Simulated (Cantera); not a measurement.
Standard-state values (1 bar) from the NASA 1993 polynomials, evaluated with Cantera. Values are per mole of reaction as written; species without (g) are pure solids or liquids, kept so even where they would boil at 1 bar.

Problem. Between 450 and 650 K, where is each reaction favourable under standard conditions?
- N2(g) + 4 CuO ⇌ 2 NO2(g) + 4 Cu
- Cu + N2O(g) ⇌ N2(g) + CuO

Solution. 
- N2(g) + 4 CuO ⇌ 2 NO2(g) + 4 Cu: ΔG° is 581 kJ at 450 K and 535 kJ at 650 K; it stays positive (K < 1). ΔH° is 681 kJ and ΔS° 225 J/K at 650 K.
- Cu + N2O(g) ⇌ N2(g) + CuO: ΔG° is -229 kJ at 450 K and -227 kJ at 650 K; it stays negative (K > 1). ΔH° is -235 kJ and ΔS° -13 J/K at 650 K.
